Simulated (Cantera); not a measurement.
Source: NASA polynomial tables (part measured, part estimated), evaluated in Cantera. Values are per mole of reaction as written; species without (g) are pure solids or liquids, kept so even where they would boil at 1 bar. VN, VO: taken at fixed stoichiometry.

4 V + 6 NO(g) ⇌ 2 V₂O₃ + 3 N₂(g)

```tsv
T (K)	ΔH° (kJ)	ΔS° (J/K)	ΔG° (kJ)	log10 K
773	-2964.9	-570.4	-2524.0	170.55
798	?	?	?	?
823	-2962.5	-567.4	-2495.5	158.38
848	?	?	?	?
873	-2960.1	-564.5	-2467.2	147.62
898	-2958.9	-563.2	-2453.1	142.69
923	-2957.7	-561.9	-2439.1	138.03
948	-2956.5	-560.6	-2425.0	133.62
973	?	?	?	?
998	-2954.0	-558.1	-2397.1	125.46
1023	?	?	?	?
```

Task: Fill in the missing entries.

Result: 
- 798, ΔH° (kJ): -2963.7
- 798, ΔS° (J/K): -568.8
- 798, ΔG° (kJ): -2509.7
- 798, log10 K: 164.28
- 848, ΔH° (kJ): -2961.3
- 848, ΔS° (J/K): -565.9
- 848, ΔG° (kJ): -2481.4
- 848, log10 K: 152.84
- 973, ΔH° (kJ): -2955.2
- 973, ΔS° (J/K): -559.3
- 973, ΔG° (kJ): -2411.0
- 973, log10 K: 129.43
- 1023, ΔH° (kJ): -2952.8
- 1023, ΔS° (J/K): -556.8
- 1023, ΔG° (kJ): -2383.1
- 1023, log10 K: 121.68
